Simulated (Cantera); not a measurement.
Charge: 1 mol CHF3, 0.044 mol F2, 5.9 mol H2, held at 2650 K and 67.0 mbar.

These are equilibrium values from Cantera (NASA tables, ideal gas, pure condensed phases), not measurements of a reactor. Candidate condensed phases: C, C6H6, C7H8, C8H18; 95 gas species. Kinetics and transport are ignored.

Base state: H2 0.498, HF 0.363, H 0.128, C2H2 (acetylene) 0.00978, F 0.000282, C2H 0.000243, C4H2 7.96e-5, C3 6.68e-5 (mole fractions); condensed: C(graphite).

Task: What changes in the equilibrium state with this change: pressure from 67.0 mbar to 0.133 bar?

Result: 
```csv
species,before,after
H2,0.498,0.526
HF,0.363,0.370
H,0.128,0.0931
C2H2 (acetylene),0.00978,0.0103
C3,6.68e-5,3.36e-5
C,1.74e-5,8.72e-6
CH3,8.85e-6,1.35e-5
F,0.000282,0.000198
"C(graphite), mol",0.825,0.821
```

Task: What changes in the equilibrium state with this change: CHF3 replaced by C2F6?

Result: 
| species | before | after |
|---|---|---|
| HF | 0.363 | 0.648 |
| H2 | 0.498 | 0.254 |
| H | 0.128 | 0.0913 |
| F | 0.000282 | 0.000704 |
| CF | 1.42e-5 | 3.54e-5 |
| C2H2 (vinylidene) | 1.23e-5 | 6.27e-6 |
| C2H2 (acetylene) | 0.00978 | 0.00499 |
| C4H2 | 7.96e-5 | 4.06e-5 |
| C(graphite), mol | 0.825 | 1.90 |
The feed counts by its element totals alone.

Task: What changes in the equilibrium state with this change: temperature from 2650 K to 1575 K?

Result: 
```json
[
 {"species": "H2", "before": "0.498", "after": "0.611"},
 {"species": "HF", "before": "0.363", "after": "0.389"},
 {"species": "H", "before": "0.128", "after": "0.000126"},
 {"species": "C2H", "before": "0.000243", "after": "<1e-9"},
 {"species": "C4H2", "before": "7.96e-5", "after": "<1e-9"},
 {"species": "F", "before": "0.000282", "after": "3.67e-9"},
 {"species": "C(graphite), mol", "before": "0.825", "after": "0.999"}
]
```
